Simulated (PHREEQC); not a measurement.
PHREEQC input (ion-association model, wateq4f.dat):

```
SOLUTION 1
  temp 20
  units mmol/kgw
  pH 7 charge
  F 1.783
  Cs 0.083
  Si 0.00108
END
```

Output (species under 1e-08 mol/kgw left out):

```
Initial solution 1.

-----------------------------Solution composition------------------------------

	Elements           Molality       Moles

	Cs                8.300e-05   8.300e-05
	F                 1.783e-03   1.783e-03
	Si                1.080e-06   1.080e-06

----------------------------Description of solution----------------------------

                                       pH  =   3.113      Charge balance
                                       pe  =   4.000
                        Activity of water  =   1.000
                 Ionic strength (mol/kgw)  =   8.791e-04
                       Mass of water (kg)  =   1.000e+00
                 Total alkalinity (eq/kg)  =  -1.700e-03
                       Temperature (°C)  =  20.00
                  Electrical balance (eq)  =  -2.753e-19
 Percent error, 100*(Cat-|An|)/(Cat+|An|)  =  -0.00
                               Iterations  =  11
                                  Total H  = 1.110141e+02
                                  Total O  = 5.550622e+01

----------------------------Distribution of species----------------------------

                                               Log       Log       Log    mole V
   Species          Molality    Activity  Molality  Activity     Gamma  cm³/mol

   H+              7.958e-04   7.709e-04    -3.099    -3.113    -0.014      0.00
   H2O             5.551e+01   1.000e+00     1.744    -0.000     0.000     18.05
Cs            8.300e-05
   Cs+             8.300e-05   8.029e-05    -4.081    -4.095    -0.014     (0)
F             1.783e-03
   HF              8.952e-04   8.954e-04    -3.048    -3.048     0.000     (0)
   F-              8.753e-04   8.466e-04    -3.058    -3.072    -0.015     (0)
   HF2-            2.884e-06   2.789e-06    -5.540    -5.555    -0.015     (0)
   H2F2            2.496e-06   2.497e-06    -5.603    -5.603     0.000     (0)
   SiF6-2          2.851e-07   2.499e-07    -6.545    -6.602    -0.057     (0)
Si            1.080e-06
   H4SiO4          7.949e-07   7.951e-07    -6.100    -6.100     0.000     (0)
   SiF6-2          2.851e-07   2.499e-07    -6.545    -6.602    -0.057     (0)

------------------------------Saturation indices-------------------------------

  Phase               SI** log IAP   log K(293 K,   1 atm)

  Chalcedony       -2.49     -6.10   -3.61  SiO2
  Cristobalite     -2.44     -6.10   -3.66  SiO2
  H2(g)           -14.23    -17.35   -3.13  H2
  H2O(g)           -1.64     -0.00    1.64  H2O
  O2(g)           -56.46    -59.31   -2.85  O2
  Quartz           -2.04     -6.10   -4.06  SiO2
  Silicagel        -3.03     -6.10   -3.07  SiO2
  SiO2(a)          -3.35     -6.10   -2.75  SiO2

**For a gas, SI = log10(fugacity). Fugacity = pressure * phi / 1 atm.
  For ideal gases, phi = 1.
```

This is a speciation only: nothing precipitates in the calculation. Species that the database lacks are ignored. SiF6-2 is the database's only silicon fluoride. Rows of some solids may be left out of the saturation table. The pe isn't typed and stays at its default of 4, so the indices of metals, sulfur and redox gases mean little.
